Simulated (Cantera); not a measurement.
A Cantera script and what it prints.

```python
import numpy as np
import cantera as ct

gas_names = """
    O2 VO2 CrO3 AL2O
""".split()
cond_names = """
    V(cr) V(L) Cr(cr) Cr(L) V2O3(s) V2O3(L) AL(cr) AL(L)
""".split()


# ... load() reads the species with a 1 bar reference pressure and builds the phases ...
species = {s.name: s for s in load("nasa_gas.yaml", gas_names) + load("nasa_condensed.yaml", cond_names)}
# Each term lists the table entries of one substance; the one whose range holds T is used.
reactions = {
    'V + O2(g) = VO2(g)':
        [(-1, ['V(cr)', 'V(L)']), (-1, ['O2']), (1, ['VO2'])],
    '0.6667 Cr + O2(g) = 0.6667 CrO3(g)':
        [(-0.6666666666666666, ['Cr(cr)', 'Cr(L)']), (-1, ['O2']), (0.6666666666666666, ['CrO3'])],
    '1.333 V + O2(g) = 0.6667 V2O3':
        [(-1.3333333333333333, ['V(cr)', 'V(L)']), (-1, ['O2']), (0.6666666666666666, ['V2O3(s)', 'V2O3(L)'])],
    '4 Al + O2(g) = 2 Al2O(g)':
        [(-4, ['AL(cr)', 'AL(L)']), (-1, ['O2']), (2, ['AL2O'])],
}


def pick(names, T):
    return next(species[n] for n in names if species[n].thermo.min_temp <= T <= species[n].thermo.max_temp)


results = []
for label, terms in reactions.items():
    print(label)
    print("     T/K   dH/kJ  dS/(J/K)   dG/kJ   log10 K")
    for T in [2398, 2548, 2698, 2848, 2998]:
        used = [(nu, pick(names, T)) for nu, names in terms]
        dH = sum(nu * s.thermo.h(T) for nu, s in used) / 1e6
        dS = sum(nu * s.thermo.s(T) for nu, s in used) / 1e3
        dG = dH - T * dS / 1e3
        logK = -dG * 1e6 / (ct.gas_constant * T * np.log(10))
        results.append((label, T, dH, dS, dG, logK, [s.name for _, s in used]))
        print(f"{T:8g} {dH:8.1f} {dS:8.1f} {dG:8.1f} {logK:8.2f}")
```

Output:

```
V + O2(g) = VO2(g)
     T/K   dH/kJ  dS/(J/K)   dG/kJ   log10 K
    2398   -285.8     -3.5   -277.4     6.04
    2548   -289.9     -5.2   -276.7     5.67
    2698   -294.0     -6.7   -275.9     5.34
    2848   -298.2     -8.2   -274.7     5.04
    2998   -302.4     -9.7   -273.4     4.76
0.6667 Cr + O2(g) = 0.6667 CrO3(g)
     T/K   dH/kJ  dS/(J/K)   dG/kJ   log10 K
    2398   -226.4    -62.9    -75.5     1.65
    2548   -227.9    -63.5    -66.0     1.35
    2698   -229.5    -64.1    -56.5     1.09
    2848   -231.1    -64.7    -46.8     0.86
    2998   -232.7    -65.3    -37.1     0.65
1.333 V + O2(g) = 0.6667 V2O3
     T/K   dH/kJ  dS/(J/K)   dG/kJ   log10 K
    2398   -728.2   -125.0   -428.5     9.33
    2548   -727.6   -124.7   -409.8     8.40
    2698   -727.0   -124.5   -391.1     7.57
    2848   -726.5   -124.3   -372.4     6.83
    2998   -726.0   -124.1   -353.8     6.16
4 Al + O2(g) = 2 Al2O(g)
     T/K   dH/kJ  dS/(J/K)   dG/kJ   log10 K
    2398   -412.4     69.5   -579.0    12.61
    2548   -418.6     66.9   -589.2    12.08
    2698   -424.9     64.5   -599.1    11.60
    2848   -431.3     62.2   -608.6    11.16
    2998   -437.7     60.1   -617.7    10.76
```

Standard-state values (1 bar) from the NASA 1993 polynomials, evaluated with Cantera. Condensed species are held in their standard states even where they would react or evaporate.
